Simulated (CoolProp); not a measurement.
A single-stage vapour-compression cycle with the fluid: evaporating at 297.15 K (dew point), condensing at 356.15 K (bubble point), superheat 5 K, subcooling 8 K, compressor efficiency 0.75, no pressure losses. The same conditions are run with several fluids, on thermodynamics alone (safety and materials aside).

The numbers come from the reference Helmholtz-energy equation of state of each fluid (propane: Lemmon 2009; cis-2-butene: Lemmon 2005; neopentane: Lemmon 2006; n-perfluorobutane: Gao 2022; diethyl ether: Thol 2014; propyne: Polt 1992) in CoolProp. The equations of Platzer and Polt are older, rougher fits.

```csv
fluid,cooling COP,pressure ratio,discharge temperature (K),refrigerating effect (kJ/kg),volumetric capacity (kJ/m³)
propane,…,3.57,372.9,193,3750
cis-2-butene,3.08,4.80,371.8,280,…
neopentane,2.81,4.74,356.2,187,947
n-perfluorobutane,1.88,4.77,356.2,31.8,856
diethyl ether,3.05,…,357.6,…,528
propyne,3.00,4.22,388.8,342,3430
```

Q: What belongs in the gaps?

A: 
- propane, cooling COP: 2.44
- cis-2-butene, volumetric capacity (kJ/m³): 1380
- diethyl ether, pressure ratio: 6.32
- diethyl ether, refrigerating effect (kJ/kg): 252

The compression ends wet for: neopentane; n-perfluorobutane.
